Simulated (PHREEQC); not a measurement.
Part of a PHREEQC output (ion-association model, phreeqc.dat) (species under 1e-09 mol/kgw left out):

```
Initial solution 1.

-----------------------------Solution composition------------------------------

	Elements           Molality       Moles

	Na                6.400e-02   6.400e-02
	P                 3.200e-02   3.200e-02
	S(6)              2.300e-03   2.300e-03

----------------------------Description of solution----------------------------

                                       pH  =   7.651      Charge balance
                                       pe  =   4.000
    Specific Conductance (µS/cm,  25°C)  = 4890
                        Density (g/cm³)  =   1.00143
                               Volume (L)  =   1.00334
                        Activity of water  =   0.998
                 Ionic strength (mol/kgw)  =   9.074e-02
                       Mass of water (kg)  =   1.000e+00
                 Total alkalinity (eq/kg)  =   2.740e-02
                       Temperature (°C)  =  25.00
                  Electrical balance (eq)  =   5.473e-16
 Percent error, 100*(Cat-|An|)/(Cat+|An|)  =   0.00
                               Iterations  =   7
                                  Total H  = 1.110490e+02
                                  Total O  = 5.564342e+01

----------------------------Distribution of species----------------------------

                                               Log       Log       Log    mole V
   Species          Molality    Activity  Molality  Activity     Gamma  cm³/mol

   OH-             5.879e-07   4.521e-07    -6.231    -6.345    -0.114     -3.75
   H+              2.695e-08   2.235e-08    -7.569    -7.651    -0.081      0.00
   H2O             5.551e+01   9.984e-01     1.744    -0.001     0.000     18.07
Na            6.400e-02
   Na+             6.252e-02   4.943e-02    -1.204    -1.306    -0.102     -1.11
   NaHPO4-         1.232e-03   9.785e-04    -2.909    -3.009    -0.100     40.05
   NaSO4-          2.465e-04   1.958e-04    -3.608    -3.708    -0.100     16.17
P             3.200e-02
   HPO4-2          2.616e-02   1.015e-02    -1.582    -1.993    -0.411      7.73
   H2PO4-          4.603e-03   3.655e-03    -2.337    -2.437    -0.100     33.56
   NaHPO4-         1.232e-03   9.785e-04    -2.909    -3.009    -0.100     40.05
   PO4-3           2.004e-06   2.048e-07    -5.698    -6.689    -0.991    -21.04
   H3PO4           1.178e-08   1.203e-08    -7.929    -7.920     0.009     47.41
S(6)          2.300e-03
   SO4-2           2.053e-03   7.902e-04    -2.688    -3.102    -0.415     15.53
   NaSO4-          2.465e-04   1.958e-04    -3.608    -3.708    -0.100     16.17
   HSO4-           2.183e-09   1.717e-09    -8.661    -8.765    -0.104     40.52

------------------------------Saturation indices-------------------------------

  Phase               SI** log IAP   log K(298 K,   1 atm)

  H2(g)           -23.35    -26.45   -3.10  H2
  H2O(g)           -1.50     -0.00    1.50  H2O
  O2(g)           -36.59    -39.48   -2.89  O2

**For a gas, SI = log10(fugacity). Fugacity = pressure * phi / 1 atm.
  For ideal gases, phi = 1.
```

Q: What share of the P does its main species hold, and what mean charge does dissolved P carry?

A: HPO4-2 holds 82 % of the P; over all its species the charge per P is -1.82.

This is a speciation only: nothing precipitates in the calculation. Rows of some solids may be left out of the saturation table. The pe isn't typed and stays at its default of 4, so the indices of metals, sulfur and redox gases mean little.
